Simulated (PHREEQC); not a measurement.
Part of a PHREEQC output (ion-association model, phreeqc.dat) (species under 1e-09 mol/kgw left out):

```
Initial solution 1.

-----------------------------Solution composition------------------------------

	Elements           Molality       Moles

	F                 2.102e-01   2.102e-01
	S(6)              1.200e-04   1.200e-04
	Si                3.200e-05   3.200e-05

----------------------------Description of solution----------------------------

                                       pH  =   1.858      Charge balance
                                       pe  =   4.000
    Specific Conductance (µS/cm,  35°C)  = 6683
                        Density (g/cm³)  =   0.99568
                               Volume (L)  =   1.00858
                        Activity of water  =   0.996
                 Ionic strength (mol/kgw)  =   1.556e-02
                       Mass of water (kg)  =   1.000e+00
                 Total alkalinity (eq/kg)  =  -2.104e-01
                       Temperature (°C)  =  35.00
                  Electrical balance (eq)  =  -5.338e-13
 Percent error, 100*(Cat-|An|)/(Cat+|An|)  =  -0.00
                               Iterations  =  18
                                  Total H  = 1.112227e+02
                                  Total O  = 5.550670e+01

----------------------------Distribution of species----------------------------

                                               Log       Log       Log    mole V
   Species          Molality    Activity  Molality  Activity     Gamma  cm³/mol

   H+              1.547e-02   1.388e-02    -1.810    -1.858    -0.047      0.00
   H2O             5.551e+01   9.963e-01     1.744    -0.002     0.000     18.12
F             2.102e-01
   HF              1.881e-01   1.888e-01    -0.726    -0.724     0.002     12.90
   F-              8.601e-03   7.550e-03    -2.065    -2.122    -0.057     -1.20
   HF2-            6.631e-03   5.840e-03    -2.178    -2.234    -0.055     22.50
   SiF6-2          3.200e-05   1.951e-05    -4.495    -4.710    -0.215     43.38
S(6)          1.200e-04
   HSO4-           6.470e-05   5.699e-05    -4.189    -4.244    -0.055     40.91
   SO4-2           5.530e-05   3.367e-05    -4.257    -4.473    -0.215     15.87
Si            3.200e-05
   SiF6-2          3.200e-05   1.951e-05    -4.495    -4.710    -0.215     43.38

------------------------------Saturation indices-------------------------------

  Phase               SI** log IAP   log K(308 K,   1 atm)

  Chalcedony      -10.90    -14.34   -3.44  SiO2
  H2(g)           -11.79    -14.91   -3.12  H2
  H2O(g)           -1.26     -0.00    1.26  H2O
  O2(g)           -56.49    -59.45   -2.96  O2
  Quartz          -10.51    -14.34   -3.84  SiO2
  SiO2(a)         -11.71    -14.34   -2.63  SiO2

**For a gas, SI = log10(fugacity). Fugacity = pressure * phi / 1 atm.
  For ideal gases, phi = 1.
```

**Question.** What share of the F does its main species hold, and what mean charge does dissolved F carry?

**Answer.** HF holds 90 % of the F; over all its species the charge per F is -0.07.

Precipitation was switched off in this run. SiF6-2 is the database's only silicon fluoride. Rows of some solids may be left out of the saturation table. The pe isn't typed and stays at its default of 4, so the indices of metals, sulfur and redox gases mean little. The printed conductance leaves out ions that have no diffusion coefficient in the database. Solids whose constants lack an enthalpy keep their 25 °C log K in the table.
